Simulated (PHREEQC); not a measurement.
Predominance of Mn at 25 °C: total Mn 0.004 mol/kgw, in an inert sodium salt; pH is set by adding NaOH or an inert acid, and the ionic strength runs from 0.030 to 0.56 mol/kgw over the map. No CO2 enters from the air. The second axis is log10 of total C(4) in mol/kgw; Mn is present as Mn(2), closed to oxygen. Solids allowed: Rhodochrosite, Pyrochroite. Others were left out.  Each point names the form that holds most of the Mn.

The numbers come from PHREEQC with the ion-association model, wateq4f.dat.

```
log total C(4) | pH from 4 to 13 in steps of 0.56
    -1 | 11333333333333322
  -1.5 | 11133333333333322
    -2 | 11133333333333222
  -2.5 | 11113333333333222
    -3 | 11111111112222222
  -3.5 | 11111111112222222
    -4 | 11111111112222222
  -4.5 | 11111111112222222
    -5 | 11111111112222222
  -5.5 | 11111111112222222
    -6 | 11111111112222222
  -6.5 | 11111111112222222
    -7 | 11111111112222222
```

Key: 1 = Mn+2, 2 = Pyrochroite (solid), 3 = Rhodochrosite (solid).

Phases and species missing from the database can't appear, and slow reactions may keep a real system off this map.
